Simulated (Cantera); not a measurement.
Input (Python, Cantera):

```python
import numpy as np
import cantera as ct

gas = ct.Solution("gri30.yaml")
gas.TPX = 775, 1300000, {'C2H4': 1, 'O2': 5.26, 'N2': 19.8}
inlet = ct.Reservoir(gas, clone=True)
gas.equilibrate("HP")  # start burning
reactor = ct.IdealGasConstPressureReactor(gas, energy="on", clone=False)
exhaust = ct.Reservoir(gas, clone=True)
tau = [0.16, 0.059, 0.021, 0.0076, 0.0027, 0.00098, 0.00035, 0.00013, 4.6e-05, 1.6e-05, 5.9e-06][0]
for a, b in ((inlet, reactor), (reactor, exhaust)):
    ct.MassFlowController(a, b, mdot=lambda t: reactor.mass / tau)
net = ct.ReactorNet([reactor])
show = ['C2H4', 'O2', 'H2O', 'H2O2', 'CH2O', 'O']

rows = []
print(f"{'tau/s':>10s}{'T/K':>9s}" + "".join(f"{s:>11s}" for s in show))
for tau in [0.16, 0.059, 0.021, 0.0076, 0.0027, 0.00098, 0.00035, 0.00013, 4.6e-05, 1.6e-05, 5.9e-06]:
    net.initial_time = 0.0
    net.advance(30 * tau)
    before = gas.X
    net.advance(40 * tau)
    drift = np.max(np.abs(gas.X - before) / (gas.X + 1e-9))
    rows.append([gas.T, *gas[show].X, drift])
    print(f"{tau:10.3e}{gas.T:9.1f}" + "".join(f"{x:11.3e}" for x in gas[show].X))
```

Output:

```
     tau/s      T/K       C2H4         O2        H2O       H2O2       CH2O          O
 1.600e-01   2122.3  2.067e-07  8.503e-02  7.598e-02  2.186e-07  1.472e-08  1.336e-04
 5.900e-02   2124.9  5.446e-07  8.568e-02  7.596e-02  2.228e-07  3.921e-08  1.395e-04
 2.100e-02   2126.0  1.469e-06  8.611e-02  7.592e-02  2.289e-07  1.071e-07  1.495e-04
 7.600e-03   2125.0  3.757e-06  8.635e-02  7.584e-02  2.414e-07  2.799e-07  1.716e-04
 2.700e-03   2121.1  9.041e-06  8.655e-02  7.567e-02  2.721e-07  7.043e-07  2.265e-04
 9.800e-04   2112.5  1.938e-05  8.683e-02  7.534e-02  3.378e-07  1.631e-06  3.472e-04
 3.500e-04   2095.7  3.911e-05  8.741e-02  7.477e-02  4.614e-07  3.683e-06  5.905e-04
 1.300e-04   2066.5  7.521e-05  8.858e-02  7.393e-02  6.557e-07  8.072e-06  9.965e-04
 4.600e-05   2011.9  1.560e-04  9.118e-02  7.262e-02  9.807e-07  1.920e-05  1.614e-03
 1.600e-05   1908.5  3.980e-04  9.735e-02  7.059e-02  1.591e-06  5.386e-05  2.115e-03
 5.900e-06    775.0  3.837e-02  2.018e-01  1.315e-15  2.244e-17  4.265e-17  8.277e-24
```

Cantera simulation using GRI-Mech 3.0 (53 species, 325 reactions); the numbers are that mechanism's predictions, not measurements. GRI-Mech 3.0 was tuned for natural gas; its chemistry of ethylene as a main component is partial and can be far from experiment. The pressure lies above the range GRI-Mech 3.0 was tuned for (to about 10 atm).
